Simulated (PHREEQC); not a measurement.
PHREEQC input (ion-association model, phreeqc.dat):

```
SOLUTION 1
  temp 25
  units mol/kgw
  pH 7 charge
  Cl 0.104
  Cu(2) 0.052
  B 0.0014
  F 0.0056
END
```

Output (species under 1e-08 mol/kgw left out):

```
Initial solution 1.

-----------------------------Solution composition------------------------------

	Elements           Molality       Moles

	B                 1.400e-03   1.400e-03
	Cl                1.040e-01   1.040e-01
	Cu(2)             5.200e-02   5.200e-02
	F                 5.600e-03   5.600e-03

----------------------------Description of solution----------------------------

                                       pH  =   2.780      Charge balance
                                       pe  =   4.000
    Specific Conductance (µS/cm,  25°C)  = 10147
                        Density (g/cm³)  =   1.00351
                               Volume (L)  =   1.00364
                        Activity of water  =   0.997
                 Ionic strength (mol/kgw)  =   1.480e-01
                       Mass of water (kg)  =   1.000e+00
                 Total alkalinity (eq/kg)  =  -5.600e-03
                       Temperature (°C)  =  25.00
                  Electrical balance (eq)  =  -2.889e-12
 Percent error, 100*(Cat-|An|)/(Cat+|An|)  =  -0.00
                               Iterations  =  10
                                  Total H  = 1.110191e+02
                                  Total O  = 5.550886e+01

----------------------------Distribution of species----------------------------

                                               Log       Log       Log    mole V
   Species          Molality    Activity  Molality  Activity     Gamma  cm³/mol

   H+              2.050e-03   1.659e-03    -2.688    -2.780    -0.092      0.00
   H2O             5.551e+01   9.973e-01     1.744    -0.001     0.000     18.07
B             1.400e-03
   H3BO3           8.169e-04   8.452e-04    -3.088    -3.073     0.015     39.23
   BF4-            4.488e-04   3.412e-04    -3.348    -3.467    -0.119     (0)
   BF3OH-          8.040e-05   6.112e-05    -4.095    -4.214    -0.119     (0)
   BF2(OH)2-       5.352e-05   4.068e-05    -4.272    -4.391    -0.119     (0)
   BF(OH)3-        3.645e-07   2.771e-07    -6.438    -6.557    -0.119     (0)
Cl            1.040e-01
   Cl-             9.927e-02   7.325e-02    -1.003    -1.135    -0.132     18.40
   CuCl+           4.481e-03   3.319e-03    -2.349    -2.479    -0.130      1.04
   CuCl2           1.262e-04   1.306e-04    -3.899    -3.884     0.015     31.02
   CuCl3-          4.581e-08   3.393e-08    -7.339    -7.469    -0.130     (0)
Cu(2)         5.200e-02
   Cu+2            4.706e-02   1.684e-02    -1.327    -1.774    -0.446    -25.85
   CuCl+           4.481e-03   3.319e-03    -2.349    -2.479    -0.130      1.04
   CuF+            3.319e-04   2.523e-04    -3.479    -3.598    -0.119     (0)
   CuCl2           1.262e-04   1.306e-04    -3.899    -3.884     0.015     31.02
   CuOH+           1.366e-07   1.012e-07    -6.865    -6.995    -0.130     (0)
   CuCl3-          4.581e-08   3.393e-08    -7.339    -7.469    -0.130     (0)
   Cu2(OH)2+2      1.341e-08   4.480e-09    -7.872    -8.349    -0.476     (0)
F             5.600e-03
   HF              1.981e-03   2.049e-03    -2.703    -2.688     0.015     12.50
   F-              1.126e-03   8.235e-04    -2.948    -3.084    -0.136     -0.98
   BF4-            4.488e-04   3.412e-04    -3.348    -3.467    -0.119     (0)
   CuF+            3.319e-04   2.523e-04    -3.479    -3.598    -0.119     (0)
   BF3OH-          8.040e-05   6.112e-05    -4.095    -4.214    -0.119     (0)
   BF2(OH)2-       5.352e-05   4.068e-05    -4.272    -4.391    -0.119     (0)
   HF2-            8.518e-06   6.476e-06    -5.070    -5.189    -0.119     22.39
   BF(OH)3-        3.645e-07   2.771e-07    -6.438    -6.557    -0.119     (0)

------------------------------Saturation indices-------------------------------

  Phase               SI** log IAP   log K(298 K,   1 atm)

  H2(g)           -13.61    -16.71   -3.10  H2
  H2O(g)           -1.50     -0.00    1.50  H2O
  O2(g)           -56.07    -58.96   -2.89  O2

**For a gas, SI = log10(fugacity). Fugacity = pressure * phi / 1 atm.
  For ideal gases, phi = 1.
```

Precipitation was switched off in this run. Species that the database lacks are ignored. Real BF4- forms and hydrolyses slowly; the run takes it at equilibrium. Rows of some solids may be left out of the saturation table. The pe isn't typed and stays at its default of 4, so the indices of metals, sulfur and redox gases mean little. The printed conductance leaves out ions that have no diffusion coefficient in the database.
